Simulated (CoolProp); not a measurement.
The fluid at 287.61 K and 5.2 MPa flows at 0.88 m/s in a round tube of 100 mm bore and 0.25 µm roughness, fully developed (64/Re and Nu = 3.66 if laminar; Colebrook and Gnielinski if turbulent). The same conditions are run with several fluids, on thermodynamics alone (safety and materials aside).

Computed with CoolProp (reference Helmholtz-energy equation of state of each fluid (R245fa: Akasaka 2015; R407C: Lemmon 2003; n-pentane: Thol 2019; n-decane: Lemmon 2006; CHF3 (R23): Penoncello 2003)). Blends and air are pseudo-pure fits.

Task: Rank R245fa, R407C, n-pentane, n-decane, CHF3 (R23) by Reynolds number, highest first.

Result: CHF3 (R23) (1070000), R407C (569000), n-pentane (262000), R245fa (254000), n-decane (61400)

```csv
fluid,Darcy friction factor,pressure drop (Pa/m),heat-transfer coefficient (W/(m² K)),mass flow (kg/h)
R245fa,0.0150,79.9,1250,34300
R407C,0.0129,60.2,1600,30000
n-pentane,0.0149,36.7,1270,15900
n-decane,0.0200,57.1,754,18400
CHF3 (R23),0.0116,42.9,1850,23800
```

Transport values come from each fluid's own correlations; those of R245fa, n-pentane are estimates that may be off by 10 % or more.
